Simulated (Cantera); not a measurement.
Input: 1 mol Si, 20 mol NH3, 30 mol CO, equilibrated at 16.5 Torr.

Cantera equilibrium calculation (NASA polynomials, part measured and part estimated; ideal gas, pure solids and liquids). Candidate condensed phases: C, C6H6, C7H8, C8H18, H2O, Si, SiC, SiO2, Si2N2O, Si3N4; 151 gas species. Kinetics and transport are ignored.

Q: At 1050 K, list the 6 most abundant gas species with their mole fractions, and the condensed phases.

A: H2 0.441, CO 0.410, N2 0.147, CO2 0.000791, H2O 0.000722, CH4 0.000245. Condensed: C(graphite) + SiO2(β-quartz).
